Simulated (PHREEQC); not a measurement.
0.17 mol of Quartz (SiO2) reacts with 1 kg of water at 80 °C by the database's rate law, with 2.3 m² per mol, salt factor 1. O2 is buffered at 0.21 atm. No CO2 enters from the air. Precipitation was switched off in this run.

All values are PHREEQC results (ion-association model, phreeqc.dat), not measurements.

**Question.** Predict dissolved Si (mol/kgw) at time (s) = 1000000, 6340000, 1.59e7, 4.00e7.

**Answer.** 
| time (s) | dissolved Si (mol/kgw) |
|---|---|
| 1000000 | 2.26e-6 |
| 6340000 | 1.42e-5 |
| 1.59e7 | 3.48e-5 |
| 4.00e7 | 8.30e-5 |

Constants without temperature data keep their 25 °C values here.
